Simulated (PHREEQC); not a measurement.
Predominance of Mn at 25 °C: total Mn 0.0007 mol/kgw, in an inert sodium salt; pH is set by adding NaOH or an inert acid, and the ionic strength runs from 0.10 to 0.25 mol/kgw over the map. No CO2 enters from the air. The second axis is pe, inside the stability field of water, with full redox equilibrium. Only these solids could form: Pyrochroite, Pyrolusite, Manganite, Hausmannite, Bixbyite.  Each point names the form that holds most of the Mn.

Equilibrium calculation in PHREEQC: ion-association model, wateq4f.dat.

**Question.** At pe = 4, how does the predominant form change with pH (grid from 1 to 13, step 1)?

**Answer.** Mn+2 at pH 1 to 8; Hausmannite (solid) at pH 9 to 10; Bixbyite (solid) at pH 11 to 12; Pyrolusite (solid) at pH 13.

Phases and species missing from the database can't appear, and slow reactions may keep a real system off this map.
